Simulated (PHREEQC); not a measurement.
# Reverse-osmosis permeate

Model water analysis in mg/L, 20 °C, pH 6.36, pe 11.8:

```csv
constituent,mg/L
Na,2.23
K,3.07
Ca,0.868
Mg,7.27
Cl,12.5
S(6) as SO4,21.9
Alkalinity as HCO3,2.31
Zn,0.0173
Li,0.0384
Ba,0.378
Cu(2),0.131
N(5) as NO3,0.0734
```

Valence states are taken as typed.

Model: ion-association model, wateq4f.dat, run in PHREEQC.

This is a speciation only: nothing precipitates in the calculation.

Predict the charge-balance error.

charge-balance error -0.9 %.

In which forms is Ca present?

Ca+2 97 %, CaSO4 2.9 % of the Ca.

The solution is supersaturated, for example in Barite, so a real one may precipitate; this is no full list.
